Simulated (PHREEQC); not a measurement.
Part of a PHREEQC output (ion-association model, phreeqc.dat) (species under 1e-09 mol/kgw left out):

```
Initial solution 1.

-----------------------------Solution composition------------------------------

	Elements           Molality       Moles

	S(6)              2.343e-03   2.343e-03
	Zn                4.300e-05   4.300e-05

----------------------------Description of solution----------------------------

                                       pH  =   2.422      Charge balance
                                       pe  =   4.000
    Specific Conductance (µS/cm,  25°C)  = 1635
                        Density (g/cm³)  =   0.99723
                               Volume (L)  =   1.00301
                        Activity of water  =   1.000
                 Ionic strength (mol/kgw)  =   5.993e-03
                       Mass of water (kg)  =   1.000e+00
                 Total alkalinity (eq/kg)  =  -4.600e-03
                       Temperature (°C)  =  25.00
                  Electrical balance (eq)  =   1.108e-12
 Percent error, 100*(Cat-|An|)/(Cat+|An|)  =   0.00
                               Iterations  =   8
                                  Total H  = 1.110170e+02
                                  Total O  = 5.551559e+01

----------------------------Distribution of species----------------------------

                                               Log       Log       Log    mole V
   Species          Molality    Activity  Molality  Activity     Gamma  cm³/mol

   H+              4.076e-03   3.785e-03    -2.390    -2.422    -0.032      0.00
   H2O             5.551e+01   9.999e-01     1.744    -0.000     0.000     18.07
S(6)          2.343e-03
   SO4-2           1.811e-03   1.311e-03    -2.742    -2.882    -0.140     14.69
   HSO4-           5.239e-04   4.825e-04    -3.281    -3.317    -0.036     40.32
   ZnSO4           7.798e-06   7.809e-06    -5.108    -5.107     0.001     21.71
   Zn(SO4)2-2      1.156e-07   8.322e-08    -6.937    -7.080    -0.143    -12.93
Zn            4.300e-05
   Zn+2            3.509e-05   2.541e-05    -4.455    -4.595    -0.140    -25.21
   ZnSO4           7.798e-06   7.809e-06    -5.108    -5.107     0.001     21.71
   Zn(SO4)2-2      1.156e-07   8.322e-08    -6.937    -7.080    -0.143    -12.93

------------------------------Saturation indices-------------------------------

  Phase               SI** log IAP   log K(298 K,   1 atm)

  H2(g)           -12.89    -15.99   -3.10  H2
  H2O(g)           -1.50     -0.00    1.50  H2O
  O2(g)           -57.50    -60.39   -2.89  O2
  Zn(OH)2(e)      -11.25      0.25   11.50  Zn(OH)2

**For a gas, SI = log10(fugacity). Fugacity = pressure * phi / 1 atm.
  For ideal gases, phi = 1.
```

Q: What share of the Zn does its main species hold, and what mean charge does dissolved Zn carry?

A: Zn+2 holds 82 % of the Zn; over all its species the charge per Zn is 1.63.

This is a speciation only: nothing precipitates in the calculation. Rows of some solids may be left out of the saturation table. The pe isn't typed and stays at its default of 4, so the indices of metals, sulfur and redox gases mean little.
